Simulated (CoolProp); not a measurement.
A single-stage vapour-compression cycle with the fluid: evaporating at 294.15 K (dew point), condensing at 325.15 K (bubble point), superheat 10 K, subcooling 2 K, compressor efficiency 0.9, no pressure losses. The same conditions are run with several fluids, on thermodynamics alone (safety and materials aside).

The numbers come from the reference Helmholtz-energy equation of state of each fluid (isobutane: Bücker 2006; R125: Lemmon 2005; 1-butene: Lemmon 2005; chloromethane (R40): Thol 2014; ammonia: Gao 2020; fluoroethane (R161): Wu 2012) in CoolProp.

| fluid | cooling COP | pressure ratio | discharge temperature (K) | refrigerating effect (kJ/kg) | volumetric capacity (kJ/m³) |
|---|---|---|---|---|---|
| isobutane | 7.45 | ? | 332.2 | 278 | 2170 |
| R125 | 5.97 | ? | 337.7 | 81.6 | ? |
| 1-butene | 7.59 | 2.38 | 336.1 | 312 | 1960 |
| chloromethane (R40) | 7.48 | 2.30 | 364.4 | 341 | 3830 |
| ammonia | 7.34 | 2.42 | 376.9 | 1070 | ? |
| fluoroethane (R161) | 7.17 | 2.19 | 347.4 | 293 | ? |

Question: Fill in the missing entries.

Answer: 
- isobutane, pressure ratio: 2.31
- R125, pressure ratio: 2.14
- R125, volumetric capacity (kJ/m³): 6050
- ammonia, volumetric capacity (kJ/m³): 7020
- fluoroethane (R161), volumetric capacity (kJ/m³): 5310
